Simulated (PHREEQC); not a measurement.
A solution holds 0.35 mol/kgw CuSO4, 0.0007 mol/kgw ZnCl2, 0.0011 mol/kgw HCl and 0.0025 mol/kgw NaCl, at 20 °C. Closed to the air; pH follows from the charge balance.

All values are PHREEQC results (ion-association model, phreeqc.dat), not measurements.

Each row changes one thing in this solution. Precipitation was switched off in this run.

| case | pH | ionic strength (mol/kgw) | Cl- (mol/kgw) | Na+ (mol/kgw) | HSO4- (mol/kgw) | CuCl+ (mol/kgw) | SI of Halite (NaCl) |
|---|---|---|---|---|---|---|---|
| as made | 3.64 | 0.642 | 0.00463 | 0.00217 | 0.000803 | 0.000366 | -6.90 |
| NaCl from 0.0025 to 0.0005 mol/kgw | 3.64 | 0.639 | 0.00278 | 0.000434 | 0.000803 | 0.000219 | -7.82 |
| ZnCl2 replaced by SrCl2 at the same molality | 3.64 | 0.642 | 0.00463 | 0.00217 | 0.000803 | 0.000366 | -6.90 |
| HCl left out | 4.42 | 0.641 | 0.00361 | 0.00217 | 0.000132 | 0.000285 | -7.01 |
| temperature from 20 to 25 °C | 3.67 | 0.637 | 0.00455 | 0.00216 | 0.000826 | 0.000453 | -6.92 |

Some of these states are supersaturated (in Celestite, for instance).
